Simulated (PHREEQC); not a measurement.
Part of a PHREEQC output (ion-association model, wateq4f.dat) (species under 1e-09 mol/kgw left out):

```
Initial solution 1.

-----------------------------Solution composition------------------------------

	Elements           Molality       Moles

	Cl                5.300e-03   5.300e-03
	Mg                2.650e-03   2.650e-03
	Na                1.340e-04   1.340e-04
	P                 6.700e-05   6.700e-05

----------------------------Description of solution----------------------------

                                       pH  =   7.814      Charge balance
                                       pe  =   4.000
                        Activity of water  =   1.000
                 Ionic strength (mol/kgw)  =   8.016e-03
                       Mass of water (kg)  =   1.000e+00
                 Total alkalinity (eq/kg)  =   6.700e-05
                       Temperature (°C)  =  25.00
                  Electrical balance (eq)  =   1.052e-17
 Percent error, 100*(Cat-|An|)/(Cat+|An|)  =   0.00
                               Iterations  =  10
                                  Total H  = 1.110125e+02
                                  Total O  = 5.550649e+01

----------------------------Distribution of species----------------------------

                                               Log       Log       Log    mole V
   Species          Molality    Activity  Molality  Activity     Gamma  cm³/mol

   OH-             7.179e-07   6.526e-07    -6.144    -6.185    -0.041     (0)
   H+              1.667e-08   1.534e-08    -7.778    -7.814    -0.036      0.00
   H2O             5.551e+01   9.999e-01     1.744    -0.000     0.000     18.07
Cl            5.300e-03
   Cl-             5.300e-03   4.819e-03    -2.276    -2.317    -0.041     (0)
Mg            2.650e-03
   Mg+2            2.617e-03   1.829e-03    -2.582    -2.738    -0.156     (0)
   MgHPO4          2.738e-05   2.743e-05    -4.563    -4.562     0.001     (0)
   MgPO4-          4.623e-06   4.222e-06    -5.335    -5.374    -0.039     (0)
   MgOH+           4.729e-07   4.329e-07    -6.325    -6.364    -0.038     (0)
   MgH2PO4+        3.261e-07   2.978e-07    -6.487    -6.526    -0.039     (0)
Na            1.340e-04
   Na+             1.340e-04   1.221e-04    -3.873    -3.913    -0.040     (0)
   NaHPO4-         5.275e-09   4.818e-09    -8.278    -8.317    -0.039     (0)
P             6.700e-05
   HPO4-2          2.919e-05   2.023e-05    -4.535    -4.694    -0.159     (0)
   MgHPO4          2.738e-05   2.743e-05    -4.563    -4.562     0.001     (0)
   H2PO4-          5.472e-06   4.998e-06    -5.262    -5.301    -0.039     (0)
   MgPO4-          4.623e-06   4.222e-06    -5.335    -5.374    -0.039     (0)
   MgH2PO4+        3.261e-07   2.978e-07    -6.487    -6.526    -0.039     (0)
   NaHPO4-         5.275e-09   4.818e-09    -8.278    -8.317    -0.039     (0)
   PO4-3           1.357e-09   5.947e-10    -8.867    -9.226    -0.358     (0)

------------------------------Saturation indices-------------------------------

  Phase               SI** log IAP   log K(298 K,   1 atm)

  Brucite          -3.95     12.89   16.84  Mg(OH)2
  H2(g)           -23.63    -26.78   -3.15  H2
  H2O(g)           -1.51     -0.00    1.51  H2O
  Halite           -7.81     -6.23    1.58  NaCl
  O2(g)           -35.93    -38.82   -2.89  O2

**For a gas, SI = log10(fugacity). Fugacity = pressure * phi / 1 atm.
  For ideal gases, phi = 1.
```

**Question.** What share of the Mg does its main species hold, and what mean charge does dissolved Mg carry?

**Answer.** Mg+2 holds 99 % of the Mg; over all its species the charge per Mg is 1.97.

Precipitation was switched off in this run. Complexes and solids missing from the database can't appear. H3PO4, which wateq4f.dat lacks, is added to it with the constant of phreeqc.dat. Rows of some solids may be left out of the saturation table. The pe isn't typed and stays at its default of 4, so the indices of metals, sulfur and redox gases mean little.
